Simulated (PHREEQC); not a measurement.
PHREEQC input (ion-association model, phreeqc.dat):

```
SOLUTION 1
  temp 25
  units mg/L
  pH 4.16
  pe 10.1
  Na 124
  K 66.3
  Ca 64.2
  Mg 36.4
  Cl 254
  S(6) 474 as SO4
  F 2.61
END
```

Output (species under 1e-12 mol/kgw left out):

```
Initial solution 1.

-----------------------------Solution composition------------------------------

	Elements           Molality       Moles

	Ca                1.603e-03   1.603e-03
	Cl                7.172e-03   7.172e-03
	F                 1.375e-04   1.375e-04
	K                 1.697e-03   1.697e-03
	Mg                1.499e-03   1.499e-03
	Na                5.399e-03   5.399e-03
	S(6)              4.939e-03   4.939e-03

----------------------------Description of solution----------------------------

                                       pH  =   4.160
                                       pe  =  10.100
    Specific Conductance (µS/cm,  25°C)  = 1656
                        Density (g/cm³)  =   0.99790
                               Volume (L)  =   1.00313
                        Activity of water  =   1.000
                 Ionic strength (mol/kgw)  =   2.033e-02
                       Mass of water (kg)  =   1.000e+00
                 Total alkalinity (eq/kg)  =  -1.074e-04
                       Temperature (°C)  =  25.00
                  Electrical balance (eq)  =  -3.780e-03
 Percent error, 100*(Cat-|An|)/(Cat+|An|)  = -13.71
                               Iterations  =   4
                                  Total H  = 1.110125e+02
                                  Total O  = 5.552597e+01

----------------------------Distribution of species----------------------------

                                               Log       Log       Log    mole V
   Species          Molality    Activity  Molality  Activity     Gamma  cm³/mol

   H+              7.783e-05   6.918e-05    -4.109    -4.160    -0.051      0.00
   OH-             1.689e-10   1.462e-10    -9.772    -9.835    -0.062     -3.98
   H2O             5.551e+01   9.996e-01     1.744    -0.000     0.000     18.07
Ca            1.603e-03
   Ca+2            1.284e-03   7.519e-04    -2.891    -3.124    -0.232    -17.81
   CaSO4           3.194e-04   3.209e-04    -3.496    -3.494     0.002      7.50
   CaHSO4+         1.678e-07   1.459e-07    -6.775    -6.836    -0.061     (0)
   CaOH+           2.073e-12   1.803e-12   -11.683   -11.744    -0.061     (0)
Cl            7.172e-03
   Cl-             7.172e-03   6.220e-03    -2.144    -2.206    -0.062     18.18
F             1.375e-04
   F-              1.211e-04   1.049e-04    -3.917    -3.979    -0.062     -1.21
   HF              1.083e-05   1.088e-05    -4.965    -4.963     0.002     12.50
   MgF+            5.288e-06   4.605e-06    -5.277    -5.337    -0.060    -10.49
   NaF             2.795e-07   2.808e-07    -6.554    -6.552     0.002      7.26
   HF2-            5.034e-09   4.379e-09    -8.298    -8.359    -0.061     22.17
K             1.697e-03
   K+              1.669e-03   1.447e-03    -2.777    -2.840    -0.062      9.10
   KSO4-           2.788e-05   2.440e-05    -4.555    -4.613    -0.058     34.21
Mg            1.499e-03
   Mg+2            1.121e-03   6.645e-04    -2.950    -3.177    -0.227    -21.50
   MgSO4           3.721e-04   3.739e-04    -3.429    -3.427     0.002      5.84
   MgF+            5.288e-06   4.605e-06    -5.277    -5.337    -0.060    -10.49
   MgOH+           3.964e-11   3.486e-11   -10.402   -10.458    -0.056     (0)
Na            5.399e-03
   Na+             5.335e-03   4.653e-03    -2.273    -2.332    -0.059     -1.32
   NaSO4-          6.397e-05   5.597e-05    -4.194    -4.252    -0.058     14.71
   NaF             2.795e-07   2.808e-07    -6.554    -6.552     0.002      7.26
S(6)          4.939e-03
   SO4-2           4.137e-03   2.400e-03    -2.383    -2.620    -0.237     14.93
   MgSO4           3.721e-04   3.739e-04    -3.429    -3.427     0.002      5.84
   CaSO4           3.194e-04   3.209e-04    -3.496    -3.494     0.002      7.50
   NaSO4-          6.397e-05   5.597e-05    -4.194    -4.252    -0.058     14.71
   KSO4-           2.788e-05   2.440e-05    -4.555    -4.613    -0.058     34.21
   HSO4-           1.856e-05   1.614e-05    -4.731    -4.792    -0.061     40.38
   CaHSO4+         1.678e-07   1.459e-07    -6.775    -6.836    -0.061     (0)

------------------------------Saturation indices-------------------------------

  Phase               SI** log IAP   log K(298 K,   1 atm)

  Fluorite         -0.48    -11.08  -10.60  CaF2
  Gypsum           -1.16     -5.74   -4.58  CaSO4:2H2O
  H2(g)           -28.57    -31.67   -3.10  H2
  H2O(g)           -1.50     -0.00    1.50  H2O
  Halite           -6.11     -4.54    1.57  NaCl
  O2(g)           -26.15    -29.04   -2.89  O2
  Sylvite          -5.95     -5.05    0.90  KCl

**For a gas, SI = log10(fugacity). Fugacity = pressure * phi / 1 atm.
  For ideal gases, phi = 1.
```

No solid was allowed to form. Complexes and solids missing from the database can't appear. Rows of some solids may be left out of the saturation table.
